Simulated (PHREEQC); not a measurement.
Predominance of Si at 25 °C: total Si 0.0009 mol/kgw, in an inert sodium salt; pH is set by adding NaOH or an inert acid, and the ionic strength runs from 0.0037 to 0.45 mol/kgw over the map. No CO2 enters from the air. The second axis is log10 of total F in mol/kgw; Si is present as Si, under 0.21 atm of O2. Solids allowed: Quartz. Others were left out.  Each point names the form that holds most of the Si.

The numbers come from PHREEQC with the ion-association model, wateq4f.dat.

```
log total F | pH from 4 to 13 in steps of 0.75
    -1 | 4  4  4  1  1  1  1  1  1  2  2  2  3
 -1.42 | 4  4  1  1  1  1  1  1  1  2  2  2  3
 -1.83 | 4  1  1  1  1  1  1  1  1  2  2  2  3
 -2.25 | 1  1  1  1  1  1  1  1  1  2  2  2  3
 -2.67 | 1  1  1  1  1  1  1  1  1  2  2  2  3
 -3.08 | 1  1  1  1  1  1  1  1  1  2  2  2  3
  -3.5 | 1  1  1  1  1  1  1  1  1  2  2  2  3
 -3.92 | 1  1  1  1  1  1  1  1  1  2  2  2  3
 -4.33 | 1  1  1  1  1  1  1  1  1  2  2  2  3
 -4.75 | 1  1  1  1  1  1  1  1  1  2  2  2  3
 -5.17 | 1  1  1  1  1  1  1  1  1  2  2  2  3
 -5.58 | 1  1  1  1  1  1  1  1  1  2  2  2  3
    -6 | 1  1  1  1  1  1  1  1  1  2  2  2  3
```

Key: 1 = Quartz (solid), 2 = H3SiO4-, 3 = H2SiO4-2, 4 = SiF6-2.

Phases and species missing from the database can't appear, and slow reactions may keep a real system off this map. SiF6-2 is the database's only silicon fluoride.
